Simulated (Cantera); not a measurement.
A Cantera script and what it prints.

```python
import numpy as np
import cantera as ct

gas_names = """
    F FO FO2 F2 F2O FS2F,fluorodisu O O2 O3 S SF SF2 SF3 SF4 SF5 SF6 SO SOF2 SO2 SO2F2 SO3 S2
    S2F2,thiothiony S2O S8
""".split()
cond_names = """
    S(cr1) S(cr2) S(L)
""".split()


# ... load() reads the species with a 1 bar reference pressure and builds the phases ...
atoms = {
    'SF6': {'S': 1, 'F': 6},
    'SO2': {'S': 1, 'O': 2},
    'O2': {'O': 2},
}
top_T = {}  # K; cautious upper limits of use, not melting points


# ... equilibrate(T, P, feed) seeds the gas with the atoms and calls Mixture.equilibrate('TP', solver="vcs", rtol=1e-11, max_steps=5000) ...
results = []
feed = {'SF6': 1, 'SO2': 0.0049, 'O2': 4.6}  # mol
P = 25  # Pa
for T in [1473, 1548, 1623, 1698, 1773, 1848, 1923, 1998, 2073, 2148, 2223, 2298, 2373]:
    mix = equilibrate(T, P, feed)
    results.append((T, P, feed, dict(zip(mix.species_names, mix.species_moles))))
    x = sorted(zip(gas.X, gas.species_names), reverse=True)
    print(f"T = {T:g} K  P = {P:g} Pa  gas = {mix.phase_moles(0):.4g} mol")
    print("   x: " + "  ".join(f"{s} {v:.3e}" for v, s in x if v > 0.001))
    print("   condensed (mol): " + ("  ".join(f"{mix.phase(i).name} {mix.phase_moles(i):.4g}"
          for i in range(1, mix.n_phases) if mix.phase_moles(i) > 1e-12) or "none"))
```

It prints:

```
T = 1473 K  P = 25 Pa  gas = 10.23 mol
   x: F 5.472e-01  O2 3.544e-01  SO2 7.861e-02  SO2F2 1.436e-02  SOF2 5.190e-03
   condensed (mol): none
T = 1548 K  P = 25 Pa  gas = 10.55 mol
   x: F 5.628e-01  O2 3.416e-01  SO2 9.235e-02  SO2F2 1.528e-03  SOF2 1.301e-03
   condensed (mol): none
T = 1623 K  P = 25 Pa  gas = 10.6 mol
   x: F 5.651e-01  O2 3.394e-01  SO2 9.428e-02
   condensed (mol): none
T = 1698 K  P = 25 Pa  gas = 10.61 mol
   x: F 5.652e-01  O2 3.385e-01  SO2 9.452e-02  O 1.610e-03
   condensed (mol): none
T = 1773 K  P = 25 Pa  gas = 10.62 mol
   x: F 5.647e-01  O2 3.372e-01  SO2 9.440e-02  O 3.448e-03
   condensed (mol): none
T = 1848 K  P = 25 Pa  gas = 10.64 mol
   x: F 5.637e-01  O2 3.349e-01  SO2 9.405e-02  O 6.933e-03
   condensed (mol): none
T = 1923 K  P = 25 Pa  gas = 10.68 mol
   x: F 5.618e-01  O2 3.309e-01  SO2 9.335e-02  O 1.317e-02
   condensed (mol): none
T = 1998 K  P = 25 Pa  gas = 10.74 mol
   x: F 5.586e-01  O2 3.241e-01  SO2 9.206e-02  O 2.372e-02  SO 1.492e-03
   condensed (mol): none
T = 2073 K  P = 25 Pa  gas = 10.84 mol
   x: F 5.534e-01  O2 3.132e-01  SO2 8.980e-02  O 4.067e-02  SO 2.853e-03
   condensed (mol): none
T = 2148 K  P = 25 Pa  gas = 11 mol
   x: F 5.455e-01  O2 2.967e-01  SO2 8.608e-02  O 6.643e-02  SO 5.174e-03
   condensed (mol): none
T = 2223 K  P = 25 Pa  gas = 11.24 mol
   x: F 5.339e-01  O2 2.734e-01  O 1.033e-01  SO2 8.024e-02  SO 8.879e-03
   condensed (mol): none
T = 2298 K  P = 25 Pa  gas = 11.58 mol
   x: F 5.180e-01  O2 2.424e-01  O 1.529e-01  SO2 7.162e-02  SO 1.433e-02
   condensed (mol): none
T = 2373 K  P = 25 Pa  gas = 12.05 mol
   x: F 4.979e-01  O 2.143e-01  O2 2.044e-01  SO2 5.985e-02  SO 2.146e-02  S 2.059e-03
   condensed (mol): none
```

These are equilibrium values from Cantera (NASA tables, ideal gas, pure condensed phases), not measurements of a reactor. The tables' values for SOF2 are old estimates; treat these amounts as uncertain.
